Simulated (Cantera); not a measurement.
Cantera with NASA thermochemical tables; ideal gases at 1 bar, condensed phases pure. Values are per mole of reaction as written; species without (g) are pure solids or liquids, kept so even where they would boil at 1 bar.

SF6(g) + 3 Ca → S + 3 CaF2

```tsv
T (K)	ΔH° (kJ)	ΔS° (J/K)	ΔG° (kJ)	log10 K
923	?	?	?	?
948	?	?	?	?
973	?	?	?	?
998	?	?	?	?
1023	-2421.4	-116.8	-2301.8	117.53
1048	-2420.0	-115.5	-2298.9	114.58
```

**Question.** Fill in the missing entries.

**Answer.** 
- 923, ΔH° (kJ): -2427.0
- 923, ΔS° (J/K): -122.6
- 923, ΔG° (kJ): -2313.8
- 923, log10 K: 130.94
- 948, ΔH° (kJ): -2425.6
- 948, ΔS° (J/K): -121.1
- 948, ΔG° (kJ): -2310.8
- 948, log10 K: 127.32
- 973, ΔH° (kJ): -2424.1
- 973, ΔS° (J/K): -119.6
- 973, ΔG° (kJ): -2307.8
- 973, log10 K: 123.89
- 998, ΔH° (kJ): -2422.8
- 998, ΔS° (J/K): -118.2
- 998, ΔG° (kJ): -2304.8
- 998, log10 K: 120.63
